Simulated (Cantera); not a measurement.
Reactions in the system H-O-V

Source: NASA polynomial tables (part measured, part estimated), evaluated in Cantera. Values are per mole of reaction as written; species without (g) are pure solids or liquids, kept so even where they would boil at 1 bar. VO: taken at fixed stoichiometry.

4 VO + H₂O₂(g) = 2 H(g) + 2 V₂O₃

```
T (K)  ΔH° (kJ)  ΔS° (J/K)  ΔG° (kJ)  log10 K  condensed phases
-----  --------  ---------  --------  -------  ----------------
350      -136.7       39.6    -150.5    22.46    VO(s), V₂O₃(s)
550      -130.3       54.0    -160.0    15.19    VO(s), V₂O₃(s)
750      -125.0       62.3    -171.7    11.96    VO(s), V₂O₃(s)
950      -121.4       66.6    -184.6    10.15    VO(s), V₂O₃(s)
1150     -119.0       68.9    -198.2     9.00    VO(s), V₂O₃(s)
1350     -117.4       70.2    -212.1     8.21    VO(s), V₂O₃(s)
1550     -116.3       70.9    -226.2     7.62    VO(s), V₂O₃(s)
1750     -115.5       71.4    -240.5     7.18    VO(s), V₂O₃(s)
1950     -114.8       71.8    -254.8     6.82    VO(s), V₂O₃(s)
2150     -326.6      -31.0    -260.1     6.32    VO(l), V₂O₃(s)
```
